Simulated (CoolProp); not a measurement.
The fluid at 417.71 K and 12.9 MPa (stagnation) flows isentropically through a choked orifice. The same conditions are run with several fluids, on thermodynamics alone (safety and materials aside).

The numbers come from the reference Helmholtz-energy equation of state of each fluid (dimethyl ether: Wu 2011; oxygen: Schmidt 1985; R407C: Lemmon 2003; R1123: Akasaka 2020; C3F8 (R218): Lemmon 2006) in CoolProp. Blends and air are pseudo-pure fits.

Problem. Rank dimethyl ether, oxygen, R407C, R1123, C3F8 (R218) by throat to inlet pressure ratio, highest first.

Solution. R1123 (0.590), R407C (0.567), C3F8 (R218) (0.525), oxygen (0.518), dimethyl ether (0.390)

```tsv
fluid	mass flux (kg/(m² s))	throat temperature (K)
dimethyl ether	72300	396.7
oxygen	27200	346.0
R407C	64100	390.8
R1123	51900	386.6
C3F8 (R218)	85500	401.9
```

Above 300 K oxygen's equation is extrapolated.
